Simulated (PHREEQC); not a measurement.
PHREEQC input (ion-association model, phreeqc.dat):

```
SOLUTION 1
  temp 20
  units mmol/kgw
  pH 7 charge
  P 5.8
  K 6.56
  Na 0.114
  Cl 0.76
END
```

Output (species under 1e-10 mol/kgw left out):

```
Initial solution 1.

-----------------------------Solution composition------------------------------

	Elements           Molality       Moles

	Cl                7.600e-04   7.600e-04
	K                 6.560e-03   6.560e-03
	Na                1.140e-04   1.140e-04
	P                 5.800e-03   5.800e-03

----------------------------Description of solution----------------------------

                                       pH  =   5.432      Charge balance
                                       pe  =   4.000
    Specific Conductance (µS/cm,  20°C)  = 619
                        Density (g/cm³)  =   0.99879
                               Volume (L)  =   1.00206
                        Activity of water  =   1.000
                 Ionic strength (mol/kgw)  =   6.796e-03
                       Mass of water (kg)  =   1.000e+00
                 Total alkalinity (eq/kg)  =   1.140e-04
                       Temperature (°C)  =  20.00
                  Electrical balance (eq)  =   1.614e-17
 Percent error, 100*(Cat-|An|)/(Cat+|An|)  =   0.00
                               Iterations  =   9
                                  Total H  = 1.110239e+02
                                  Total O  = 5.552942e+01

----------------------------Distribution of species----------------------------

                                               Log       Log       Log    mole V
   Species          Molality    Activity  Molality  Activity     Gamma  cm³/mol

   H+              3.992e-06   3.696e-06    -5.399    -5.432    -0.034      0.00
   OH-             2.022e-09   1.852e-09    -8.694    -8.732    -0.038     -4.28
   H2O             5.551e+01   9.998e-01     1.744    -0.000     0.000     18.05
Cl            7.600e-04
   Cl-             7.600e-04   6.966e-04    -3.119    -3.157    -0.038     17.95
K             6.560e-03
   K+              6.559e-03   6.010e-03    -2.183    -2.221    -0.038      8.88
   KHPO4-          1.086e-06   9.988e-07    -5.964    -6.001    -0.036     38.54
Na            1.140e-04
   Na+             1.140e-04   1.047e-04    -3.943    -3.980    -0.037     -1.69
   NaHPO4-         1.892e-08   1.740e-08    -7.723    -7.760    -0.036     34.04
P             5.800e-03
   H2PO4-          5.677e-03   5.220e-03    -2.246    -2.282    -0.036     33.37
   HPO4-2          1.196e-04   8.524e-05    -3.922    -4.069    -0.147      7.04
   H3PO4           2.669e-06   2.673e-06    -5.574    -5.573     0.001     47.12
   KHPO4-          1.086e-06   9.988e-07    -5.964    -6.001    -0.036     38.54
   NaHPO4-         1.892e-08   1.740e-08    -7.723    -7.760    -0.036     34.04

------------------------------Saturation indices-------------------------------

  Phase               SI** log IAP   log K(293 K,   1 atm)

  H2(g)           -18.90    -21.99   -3.09  H2
  H2O(g)           -1.63     -0.00    1.63  H2O
  Halite           -8.70     -7.14    1.57  NaCl
  O2(g)           -47.18    -50.04   -2.85  O2
  Sylvite          -6.25     -5.38    0.87  KCl

**For a gas, SI = log10(fugacity). Fugacity = pressure * phi / 1 atm.
  For ideal gases, phi = 1.
```

This is a speciation only: nothing precipitates in the calculation. Rows of some solids may be left out of the saturation table. The pe isn't typed and stays at its default of 4, so the indices of metals, sulfur and redox gases mean little.
